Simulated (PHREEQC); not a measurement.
H3BO3 is added in steps, without added water, to 1 kg of water holding 0.17 mol HF, 0.25 mol NaF and 0.00062 mol H2SiF6, at 25 °C. O2 is buffered at 0.21 atm. No CO2 enters from the air. Solids allowed: SiO2(a). Others were left out.

Base run: PHREEQC, ion-association model, wateq4f.dat. Each further column changes one thing. The table gives pH.

| H3BO3 added (mol) | base | diluted 100-fold with water | HF from 0.17 to 0.34 mol/kgw | no solid may form |
|---|---|---|---|---|
| 0 | 3.35 | 3.47 | 3.02 | 3.35 |
| 0.08 | 5.24 | 3.95 | 3.37 | 5.24 |
| 0.14 | 5.50 | 4.01 | 4.88 | 5.50 |
| 0.22 | 5.62 | 4.06 | 5.02 | 5.62 |
| 0.28 | 5.67 | 4.09 | 5.01 | 5.67 |
| 0.36 | 5.72 | 4.11 | 4.97 | 5.72 |
| 0.42 | 5.75 | 4.13 | 4.94 | 5.75 |
| 0.5 | 5.78 | 4.15 | 4.90 | 5.78 |
| 0.56 | 5.80 | 4.16 | 4.87 | 5.80 |
| 0.64 | 5.81 | 4.17 | 4.83 | 5.81 |

wateq4f.dat counts part of the HF as a dimer, H2F2, which phreeqc.dat doesn't know; its constant is uncertain. SiF6-2 is the database's only silicon fluoride. Real BF4- forms and hydrolyses slowly; the run takes it at equilibrium.
